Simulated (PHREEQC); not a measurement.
0.013 g of hydrous ferric oxide (600 m²/g; 0.2 weak and 0.005 strong sites per Fe, Dzombak-Morel constants, diffuse double layer) in 1 kg of water with 0.01 mol/kgw of an inert sodium salt and 0.032 mmol/kgw NaF, 4.4e-05 mmol/kgw Na2SO4 and 4.1e-05 mmol/kgw CdCl2, at 25 °C; the pH is set by adding NaOH or the inert anion's acid. Oxygen is held at 0.21 atm. No CO2 enters from the air. Precipitation was switched off in this run.

The numbers come from PHREEQC with the ion-association model, wateq4f.dat.

```json
[
 {"pH": "4", "F sorbed (%)": "25.7", "S sorbed (%)": "96.4", "Cd sorbed (%)": "0.0"},
 {"pH": "4.38", "F sorbed (%)": "22.1", "S sorbed (%)": "93.6", "Cd sorbed (%)": "0.0"},
 {"pH": "5.12", "F sorbed (%)": "13.4", "S sorbed (%)": "77.4", "Cd sorbed (%)": "0.1"},
 {"pH": "5.5", "F sorbed (%)": "9.3", "S sorbed (%)": "58.2", "Cd sorbed (%)": "0.2"},
 {"pH": "6.25", "F sorbed (%)": "3.4", "S sorbed (%)": "13.5", "Cd sorbed (%)": "4.4"},
 {"pH": "6.62", "F sorbed (%)": "1.8", "S sorbed (%)": "4.1", "Cd sorbed (%)": "17.6"},
 {"pH": "7.38", "F sorbed (%)": "0.4", "S sorbed (%)": "0.2", "Cd sorbed (%)": "84.3"},
 {"pH": "7.75", "F sorbed (%)": "0.2", "S sorbed (%)": "0.0", "Cd sorbed (%)": "96.5"},
 {"pH": "8.5", "F sorbed (%)": "0.0", "S sorbed (%)": "0.0", "Cd sorbed (%)": "99.9"},
 {"pH": "8.88", "F sorbed (%)": "0.0", "S sorbed (%)": "0.0", "Cd sorbed (%)": "100.0"},
 {"pH": "9.62", "F sorbed (%)": "0.0", "S sorbed (%)": "0.0", "Cd sorbed (%)": "100.0"},
 {"pH": "10", "F sorbed (%)": "0.0", "S sorbed (%)": "0.0", "Cd sorbed (%)": "100.0"}
]
```

Complexes and solids missing from the database can't appear.
